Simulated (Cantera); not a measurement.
What does this Cantera script print?

```python
import numpy as np
import cantera as ct

gas = ct.Solution("gri30.yaml")
gas.TPX = 1225, 190000, {'C2H4': 0.024, 'O2': 0.022, 'N2': 1}
inlet = ct.Reservoir(gas, clone=True)

reactor = ct.IdealGasConstPressureReactor(gas, energy="off", clone=False)
exhaust = ct.Reservoir(gas, clone=True)
tau = [0.49, 0.31, 0.19, 0.12, 0.072, 0.045, 0.028, 0.017, 0.011, 0.0066, 0.0041][0]
for a, b in ((inlet, reactor), (reactor, exhaust)):
    ct.MassFlowController(a, b, mdot=lambda t: reactor.mass / tau)
net = ct.ReactorNet([reactor])
show = ['C2H4', 'O2', 'HCO', 'H', 'OH']

rows = []
print(f"{'tau/s':>10s}{'T/K':>9s}" + "".join(f"{s:>11s}" for s in show))
for tau in [0.49, 0.31, 0.19, 0.12, 0.072, 0.045, 0.028, 0.017, 0.011, 0.0066, 0.0041]:
    net.initial_time = 0.0
    net.advance(30 * tau)
    before = gas.X
    net.advance(40 * tau)
    drift = np.max(np.abs(gas.X - before) / (gas.X + 1e-9))
    rows.append([gas.T, *gas[show].X, drift])
    print(f"{tau:10.3e}{gas.T:9.1f}" + "".join(f"{x:11.3e}" for x in gas[show].X))
```

Result:

```
     tau/s      T/K       C2H4         O2        HCO          H         OH
 4.900e-01   1225.0  2.969e-03  7.808e-04  8.690e-09  2.004e-06  2.521e-08
 3.100e-01   1225.0  3.335e-03  9.538e-04  1.338e-08  2.457e-06  3.749e-08
 1.900e-01   1225.0  3.792e-03  1.181e-03  2.125e-08  3.044e-06  5.791e-08
 1.200e-01   1225.0  4.289e-03  1.445e-03  3.278e-08  3.707e-06  8.783e-08
 7.200e-02   1225.0  4.919e-03  1.809e-03  5.288e-08  4.595e-06  1.406e-07
 4.500e-02   1225.0  5.572e-03  2.223e-03  8.163e-08  5.579e-06  2.177e-07
 2.800e-02   1225.0  6.298e-03  2.731e-03  1.255e-07  6.767e-06  3.391e-07
 1.700e-02   1225.0  7.127e-03  3.374e-03  1.948e-07  8.274e-06  5.397e-07
 1.100e-02   1225.0  7.898e-03  4.029e-03  2.826e-07  9.852e-06  8.065e-07
 6.600e-03   1225.0  8.848e-03  4.911e-03  4.304e-07  1.210e-05  1.282e-06
 4.100e-03   1225.0  9.768e-03  5.836e-03  6.269e-07  1.466e-05  1.955e-06
```

Cantera simulation using GRI-Mech 3.0 (53 species, 325 reactions); the numbers are that mechanism's predictions, not measurements. GRI-Mech 3.0 was tuned for natural gas; its chemistry of ethylene as a main component is partial and can be far from experiment. The temperature is held fixed by assumption; the heat of reaction is taken as removed at once.
